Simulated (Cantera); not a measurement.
A freely propagating, adiabatic, planar premixed flame of C₂H₆ : O₂ : N₂ = 1 : 2.5 : 9.25 (molar parts), unburnt at 573 K and 0.430 bar; mixture-averaged transport, grid criteria slope 0.08 and curve 0.16, no radiation.

Cantera simulation using GRI-Mech 3.0 (53 species, 325 reactions); the numbers are that mechanism's predictions, not measurements. Burning velocities carry a grid error of a few per cent, more on coarse grids.

x: mole fraction of selected species; z is measured from the peak of heat release.

```csv
z (mm),T (K),u (m/s),x C₂H₆,x O₂,x N₂O,x H₂O₂,x C₂H₂,x HCN
-2.17,573,1.13,0.0782,0.195,<1e-8,7.91e-8,1.12e-7,<1e-8
-1.45,576,1.14,0.0778,0.194,<1e-8,8.79e-7,1.66e-6,<1e-8
-1.09,586,1.17,0.0771,0.192,<1e-8,4.11e-6,9.87e-6,4.56e-8
-0.724,662,1.34,0.0740,0.183,<1e-8,2.50e-5,0.000102,4.88e-7
-0.362,1086,2.29,0.0496,0.139,<1e-8,6.21e-5,0.00110,5.22e-6
-0.181,(withheld),3.23,(withheld),(withheld),<1e-8,(withheld),(withheld),(withheld)
0,1835,4.09,0.00130,0.0462,1.32e-8,1.68e-6,0.00446,2.68e-5
0.181,2018,4.53,1.01e-5,0.0183,1.45e-8,2.56e-7,0.00232,3.79e-5
0.362,2081,4.66,4.97e-8,0.00706,1.38e-8,5.94e-8,0.000602,3.53e-5
0.724,2107,4.70,<1e-8,0.00178,1.07e-8,3.16e-8,3.00e-5,1.95e-5
1.45,2120,4.72,<1e-8,0.000955,<1e-8,2.67e-8,1.65e-7,5.32e-6
2.90,2134,4.75,<1e-8,(withheld),<1e-8,(withheld),<1e-8,(withheld)
5.79,2155,4.78,<1e-8,0.000572,<1e-8,1.84e-8,<1e-8,2.75e-8
```

### Question
Fill in the missing entries.

### Answer

- -0.181, T (K): 1482
- -0.181, x C₂H₆: 0.0193
- -0.181, x O₂: 0.0935
- -0.181, x H₂O₂: 2.20e-5
- -0.181, x C₂H₂: 0.00279
- -0.181, x HCN: 1.30e-5
- 2.90, x O₂: 0.000775
- 2.90, x H₂O₂: 2.31e-8
- 2.90, x HCN: 6.02e-7
